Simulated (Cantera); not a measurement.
An adiabatic, constant-volume homogeneous reactor starts with C₂H₄ : O₂ : N₂ = 1 : 4.76 : 17.9 (molar parts), at 1550 K and 101000 Pa.

Cantera simulation using GRI-Mech 3.0 (53 species, 325 reactions); the numbers are that mechanism's predictions, not measurements. GRI-Mech 3.0 was tuned for natural gas; its chemistry of ethylene as a main component is partial and can be far from experiment.

One state of this run: T (K) = 1555; P (bar) = 1.02; x C₂H₄ = 0.0408; x O₂ = 0.199; x HCN = 2.61e-11; x CH₂ = 8.57e-7; x CH₂CO = 0.000555. x: mole fraction; the columns are a selection and need not sum to one.

Which value of t (s) does it belong to?
(A) 0.000612
(B) 6.54e-5
(C) 2.14e-5
(D) 0.164

C, 2.14e-5
